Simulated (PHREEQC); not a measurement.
Consider water at 2.7 °C with 0.0001 mol/kgw Cu(NO3)2, 5.2e-06 mol/kgw HBF4 and 0.0025 mol/kgw NaCl. Closed to the air; pH follows from the charge balance.

All values are PHREEQC results (ion-association model, wateq4f.dat), not measurements.

Q: Give the saturation index SI = log(IAP/K) of Cu(OH)2 (Cu(OH)2), Atacamite (Cu2(OH)3Cl), Tenorite (CuO), before anything precipitates. Which could form?

A: Cu(OH)2 -4.22; Atacamite -5.13; Tenorite -3.20. All of them are undersaturated. (pH 4.71.)

Constants without temperature data keep their 25 °C values here. Real BF4- forms and hydrolyses slowly; the run takes it at equilibrium.

A positive SI says that a solid can form, not how fast.
